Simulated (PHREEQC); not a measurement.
PHREEQC input (ion-association model, wateq4f.dat):

```
SOLUTION_SPECIES
  PO4-3 + 3H+ = H3PO4  # constants of phreeqc.dat
    -log_k 21.721
    -delta_h -10.1 kJ
SOLUTION 1
  temp 25
  units mol/kgw
  pH 7 charge
  P 0.049
  K 0.049
  C(4) 0.15
  Na 0.3
END
```

Output (species under 1e-12 mol/kgw left out):

```
Initial solution 1.

-----------------------------Solution composition------------------------------

	Elements           Molality       Moles

	C(4)              1.500e-01   1.500e-01
	K                 4.900e-02   4.900e-02
	Na                3.000e-01   3.000e-01
	P                 4.900e-02   4.900e-02

----------------------------Description of solution----------------------------

                                       pH  =   9.878      Charge balance
                                       pe  =   4.000
                        Activity of water  =   0.992
                 Ionic strength (mol/kgw)  =   3.794e-01
                       Mass of water (kg)  =   1.000e+00
                 Total alkalinity (eq/kg)  =   3.000e-01
                       Total CO2 (mol/kg)  =   1.500e-01
                       Temperature (°C)  =  25.00
                  Electrical balance (eq)  =  -9.409e-10
 Percent error, 100*(Cat-|An|)/(Cat+|An|)  =  -0.00
                               Iterations  =   9
                                  Total H  = 1.111106e+02
                                  Total O  = 5.615232e+01

----------------------------Distribution of species----------------------------

                                               Log       Log       Log    mole V
   Species          Molality    Activity  Molality  Activity     Gamma  cm³/mol

   OH-             1.145e-04   7.499e-05    -3.941    -4.125    -0.184     (0)
   H+              1.711e-10   1.324e-10    -9.767    -9.878    -0.111      0.00
   H2O             5.551e+01   9.917e-01     1.744    -0.004     0.000     18.07
C(4)          1.500e-01
   NaCO3-          5.309e-02   3.757e-02    -1.275    -1.425    -0.150     (0)
   HCO3-           4.700e-02   3.327e-02    -1.328    -1.478    -0.150     (0)
   CO3-2           4.696e-02   1.178e-02    -1.328    -1.929    -0.600     (0)
   NaHCO3          2.936e-03   3.204e-03    -2.532    -2.494     0.038     (0)
   CO2             9.150e-06   9.985e-06    -5.039    -5.001     0.038     (0)
K             4.900e-02
   K+              4.811e-02   3.192e-02    -1.318    -1.496    -0.178     (0)
   KHPO4-          8.861e-04   6.271e-04    -3.053    -3.203    -0.150     (0)
Na            3.000e-01
   Na+             2.392e-01   1.712e-01    -0.621    -0.766    -0.145     (0)
   NaCO3-          5.309e-02   3.757e-02    -1.275    -1.425    -0.150     (0)
   NaHPO4-         4.754e-03   3.365e-03    -2.323    -2.473    -0.150     (0)
   NaHCO3          2.936e-03   3.204e-03    -2.532    -2.494     0.038     (0)
P             4.900e-02
   HPO4-2          4.246e-02   1.008e-02    -1.372    -1.997    -0.625     (0)
   NaHPO4-         4.754e-03   3.365e-03    -2.323    -2.473    -0.150     (0)
   KHPO4-          8.861e-04   6.271e-04    -3.053    -3.203    -0.150     (0)
   PO4-3           8.727e-04   3.431e-05    -3.059    -4.465    -1.405     (0)
   H2PO4-          3.036e-05   2.149e-05    -4.518    -4.668    -0.150     (0)

------------------------------Saturation indices-------------------------------

  Phase               SI** log IAP   log K(298 K,   1 atm)

  CO2(g)           -3.53     -5.00   -1.47  CO2
  H2(g)           -27.76    -30.91   -3.15  H2
  H2O(g)           -1.51     -0.00    1.51  H2O
  Nahcolite        -1.70     -2.24   -0.55  NaHCO3
  Natron           -2.19     -3.50   -1.31  Na2CO3:10H2O
  O2(g)           -27.68    -30.57   -2.89  O2
  Thermonatrite    -3.59     -3.47    0.12  Na2CO3:H2O
  Trona            -4.92     -5.71   -0.80  NaHCO3:Na2CO3:2H2O

**For a gas, SI = log10(fugacity). Fugacity = pressure * phi / 1 atm.
  For ideal gases, phi = 1.
```

No solid was allowed to form. H3PO4, which wateq4f.dat lacks, is added to it with the constant of phreeqc.dat. Rows of some solids may be left out of the saturation table. The pe isn't typed and stays at its default of 4, so the indices of metals, sulfur and redox gases mean little.
